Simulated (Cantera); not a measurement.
## Carbon deposition, reforming and gasification: C + H₂O + H₂ + NH₃

Charge: 1 mol C, 0.16 mol H₂O, 0.88 mol H₂, 0.026 mol NH₃, held at 2602 °C.

Cantera equilibrium calculation (NASA polynomials, part measured and part estimated; ideal gas, pure solids and liquids). Candidate condensed phases: C, C₆H₆, C₇H₈, C₈H₁₈, H₂O; 136 gas species. The ideal-gas law is rough above about 30 bar. The numbers say what is thermodynamically allowed, not how fast it happens.

```
P (Pa)       x H₂      x H    x CO      x C₃       x C  x C₂H₂ (acetylene)      x C₂  n C(graphite)
--------  -------  -------  ------  --------  --------  ------------------  --------  -------------
10        0.00542    0.779  0.0587    0.0684    0.0652             4.58e-5    0.0152              0
72         0.0377    0.766  0.0630    0.0904    0.0192             0.00143   0.00949              0
520         0.207    0.668  0.0823    0.0149   0.00282             0.00883   0.00148          0.676
3700        0.478    0.380   0.103   0.00209  0.000396              0.0204  0.000208          0.742
27000       0.671    0.167   0.117  0.000287   5.42e-5              0.0286   2.84e-5          0.740
190000      0.760   0.0669   0.124   4.08e-5   7.71e-6              0.0324   4.04e-6          0.737
1400000     0.796   0.0252   0.126   5.54e-6   1.05e-6              0.0339   5.49e-7          0.734
10000000    0.803  0.00948   0.128   7.75e-7   1.46e-7              0.0342   7.68e-8          0.726
```
x: gas mole fraction; n: condensed amount in mol.

From 10.0 Pa to 72.0 Pa nothing is condensed. From 5.20 mbar to 100 bar the condensed part is C(graphite). The main C-bearing gas is C₃ at 10.0 Pa and CO at 100 bar.
